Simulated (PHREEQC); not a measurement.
A made-up water analysis in mg/kgw, 30 °C, pH 7.81:

| constituent | mg/kgw |
|---|---|
| Na | 2440 |
| K | 479 |
| Ca | 38.9 |
| Mg | 16.1 |
| Cl | 3840 |
| S(6) as SO4 | 842 |
| Alkalinity as HCO3 | 0.186 |
| Ba | 2.75 |

Valence states are taken as typed.

All values are PHREEQC results (Pitzer model, pitzer.dat), not measurements.

**Question.** The ionic strength comes out as 0.134 mol/kgw. What activity coefficients do HCO3-, Mg+2, K+, Cl-, Na+ get?

**Answer.** HCO3- 0.84, Mg+2 0.32, K+ 0.75, Cl- 0.75, Na+ 0.76. Single-ion values are on the MacInnes scale.

Precipitation was switched off in this run. The solution is supersaturated, for example in Barite, so a real one may precipitate; this is no full list.
